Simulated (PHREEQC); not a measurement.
PHREEQC input (ion-association model, wateq4f.dat):

```
SOLUTION_SPECIES
  PO4-3 + 3H+ = H3PO4  # constants of phreeqc.dat
    -log_k 21.721
    -delta_h -10.1 kJ
SOLUTION 1
  temp 25
  units mmol/kgw
  pH 7 charge
  S(6) 10
  Ni 11.8
  Cl 3.6
  P 0.67
  Na 0.67
END
```

Output:

```
Initial solution 1.

-----------------------------Solution composition------------------------------

	Elements           Molality       Moles

	Cl                3.600e-03   3.600e-03
	Na                6.700e-04   6.700e-04
	Ni                1.180e-02   1.180e-02
	P                 6.700e-04   6.700e-04
	S(6)              1.000e-02   1.000e-02

----------------------------Description of solution----------------------------

                                       pH  =   5.191      Charge balance
                                       pe  =   4.000
                        Activity of water  =   1.000
                 Ionic strength (mol/kgw)  =   3.382e-02
                       Mass of water (kg)  =   1.000e+00
                 Total alkalinity (eq/kg)  =  -3.449e-14
                       Temperature (°C)  =  25.00
                  Electrical balance (eq)  =   6.334e-14
 Percent error, 100*(Cat-|An|)/(Cat+|An|)  =   0.00
                               Iterations  =   7
                                  Total H  = 1.110138e+02
                                  Total O  = 5.554890e+01

----------------------------Distribution of species----------------------------

                                               Log       Log       Log    mole V
   Species          Molality    Activity  Molality  Activity     Gamma  cm³/mol

   H+              7.415e-06   6.447e-06    -5.130    -5.191    -0.061      0.00
   OH-             1.855e-09   1.552e-09    -8.732    -8.809    -0.077     (0)
   H2O             5.551e+01   9.996e-01     1.744    -0.000     0.000     18.07
Cl            3.600e-03
   Cl-             3.560e-03   2.982e-03    -2.449    -2.525    -0.077     (0)
   NiCl+           3.916e-05   3.302e-05    -4.407    -4.481    -0.074     (0)
   NiCl2           3.548e-07   3.576e-07    -6.450    -6.447     0.003     (0)
H(0)          5.839e-22
   H2              2.920e-22   2.942e-22   -21.535   -21.531     0.003     (0)
Na            6.700e-04
   Na+             6.583e-04   5.564e-04    -3.182    -3.255    -0.073     (0)
   NaSO4-          1.170e-05   9.942e-06    -4.932    -5.003    -0.071     (0)
   NaHPO4-         6.886e-09   5.851e-09    -8.162    -8.233    -0.071     (0)
Ni            1.180e-02
   Ni+2            8.719e-03   4.408e-03    -2.060    -2.356    -0.296     (0)
   NiSO4           3.040e-03   3.064e-03    -2.517    -2.514     0.003     (0)
   NiCl+           3.916e-05   3.302e-05    -4.407    -4.481    -0.074     (0)
   Ni(SO4)2-2      1.160e-06   5.866e-07    -5.935    -6.232    -0.296     (0)
   NiCl2           3.548e-07   3.576e-07    -6.450    -6.447     0.003     (0)
   NiOH+           1.119e-07   9.435e-08    -6.951    -7.025    -0.074     (0)
   Ni(OH)2         1.052e-11   1.060e-11   -10.978   -10.975     0.003     (0)
   Ni(OH)3-        1.949e-17   1.643e-17   -16.710   -16.784    -0.074     (0)
O(0)          0.000e+00
   O2              0.000e+00   0.000e+00   -49.321   -49.318     0.003     (0)
P             6.700e-04
   H2PO4-          6.590e-04   5.600e-04    -3.181    -3.252    -0.071     (0)
   HPO4-2          1.047e-05   5.393e-06    -4.980    -5.268    -0.288     (0)
   H3PO4           5.274e-07   5.315e-07    -6.278    -6.274     0.003     (0)
   NaHPO4-         6.886e-09   5.851e-09    -8.162    -8.233    -0.071     (0)
   PO4-3           1.678e-12   3.771e-13   -11.775   -12.424    -0.648     (0)
S(6)          1.000e-02
   SO4-2           6.943e-03   3.565e-03    -2.158    -2.448    -0.289     (0)
   NiSO4           3.040e-03   3.064e-03    -2.517    -2.514     0.003     (0)
   NaSO4-          1.170e-05   9.942e-06    -4.932    -5.003    -0.071     (0)
   HSO4-           2.648e-06   2.235e-06    -5.577    -5.651    -0.074     (0)
   Ni(SO4)2-2      1.160e-06   5.866e-07    -5.935    -6.232    -0.296     (0)

------------------------------Saturation indices-------------------------------

  Phase               SI** log IAP   log K(298 K,   1 atm)

  Bunsenite        -4.42      8.03   12.45  NiO
  H2(g)           -18.38    -21.53   -3.15  H2
  H2O(g)           -1.51     -0.00    1.51  H2O
  Halite           -7.36     -5.78    1.58  NaCl
  Mirabilite       -7.84     -8.96   -1.11  Na2SO4:10H2O
  Morenosite       -2.44     -4.80   -2.36  NiSO4:7H2O
  Ni(OH)2          -2.77      8.03   10.80  Ni(OH)2
  Ni3(PO4)2        -0.61    -31.91  -31.30  Ni3(PO4)2
  Ni4(OH)6SO4     -12.73     19.27   32.00  Ni4(OH)6SO4
  O2(g)           -46.43    -49.32   -2.89  O2
  Retgersite       -2.76     -4.80   -2.04  NiSO4:6H2O
  Thenardite       -8.78     -8.96   -0.18  Na2SO4

**For a gas, SI = log10(fugacity). Fugacity = pressure * phi / 1 atm.
  For ideal gases, phi = 1.
```

This is a speciation only: nothing precipitates in the calculation. Complexes and solids missing from the database can't appear. H3PO4, which wateq4f.dat lacks, is added to it with the constant of phreeqc.dat. The database has no phosphate complexes of Ni. Rows of some solids may be left out of the saturation table. The pe isn't typed and stays at its default of 4, so the indices of metals, sulfur and redox gases mean little.
